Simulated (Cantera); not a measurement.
Reactions in the system Cr-N-O

Source: NASA polynomial tables (part measured, part estimated), evaluated in Cantera. Values are per mole of reaction as written; species without (g) are pure solids or liquids, kept so even where they would boil at 1 bar.

7 NO2(g) + 3 Cr2N = 3 Cr2O3 + 5 N2O(g)

```csv
T (K),ΔH° (kJ),ΔS° (J/K),ΔG° (kJ),log10 K
775,-2838.0,-488.3,-2459.6,165.77
850,-2835.9,-485.7,-2423.1,148.90
925,-2834.3,-483.8,-2386.8,134.78
1000,-2833.0,-482.5,-2350.5,122.78
1075,-2832.1,-481.6,-2314.4,112.45
1150,-2831.4,-481.0,-2278.3,103.48
1225,-2831.1,-480.8,-2242.2,95.61
1300,-2831.2,-480.8,-2206.2,88.64
1375,-2831.5,-481.0,-2170.1,82.44
1450,-2832.2,-481.5,-2134.0,76.87
1525,-2833.1,-482.1,-2097.9,71.86
```

N2O(g) + 2 Cr2O3 = 7 O(g) + 2 Cr2N

```json
[
 {"T (K)": "775", "ΔH° (kJ)": "3691.1", "ΔS° (J/K)": "896.4", "ΔG° (kJ)": "2996.4", "log10 K": "-201.95"},
 {"T (K)": "850", "ΔH° (kJ)": "3692.2", "ΔS° (J/K)": "897.8", "ΔG° (kJ)": "2929.1", "log10 K": "-180.00"},
 {"T (K)": "925", "ΔH° (kJ)": "3693.5", "ΔS° (J/K)": "899.2", "ΔG° (kJ)": "2861.7", "log10 K": "-161.60"},
 {"T (K)": "1000", "ΔH° (kJ)": "3694.8", "ΔS° (J/K)": "900.6", "ΔG° (kJ)": "2794.2", "log10 K": "-145.95"},
 {"T (K)": "1075", "ΔH° (kJ)": "3696.2", "ΔS° (J/K)": "902.0", "ΔG° (kJ)": "2726.6", "log10 K": "-132.49"},
 {"T (K)": "1150", "ΔH° (kJ)": "3697.8", "ΔS° (J/K)": "903.4", "ΔG° (kJ)": "2658.9", "log10 K": "-120.77"},
 {"T (K)": "1225", "ΔH° (kJ)": "3699.5", "ΔS° (J/K)": "904.8", "ΔG° (kJ)": "2591.1", "log10 K": "-110.48"},
 {"T (K)": "1300", "ΔH° (kJ)": "3701.3", "ΔS° (J/K)": "906.2", "ΔG° (kJ)": "2523.2", "log10 K": "-101.38"},
 {"T (K)": "1375", "ΔH° (kJ)": "3703.3", "ΔS° (J/K)": "907.7", "ΔG° (kJ)": "2455.2", "log10 K": "-93.27"},
 {"T (K)": "1450", "ΔH° (kJ)": "3705.4", "ΔS° (J/K)": "909.2", "ΔG° (kJ)": "2387.0", "log10 K": "-85.99"},
 {"T (K)": "1525", "ΔH° (kJ)": "3707.7", "ΔS° (J/K)": "910.7", "ΔG° (kJ)": "2318.8", "log10 K": "-79.42"}
]
```

7 N2O(g) + 3 Cr2O3 = 8 NO2(g) + 6 CrN

```
T (K)  ΔH° (kJ)  ΔS° (J/K)  ΔG° (kJ)  log10 K
-----  --------  ---------  --------  -------
775      2391.8      341.1    2127.4  -143.38
850      2389.7      338.5    2101.9  -129.17
925      2387.7      336.3    2076.6  -117.27
1000     2385.8      334.3    2051.5  -107.16
1075     2383.9      332.5    2026.5   -98.47
1150     2382.0      330.8    2001.6   -90.91
1225     2380.2      329.2    1976.9   -84.29
1300     2378.3      327.8    1952.2   -78.44
1375     2376.6      326.4    1927.7   -73.23
1450     2374.8      325.2    1903.3   -68.56
1525     2373.1      324.0    1878.9   -64.36
```
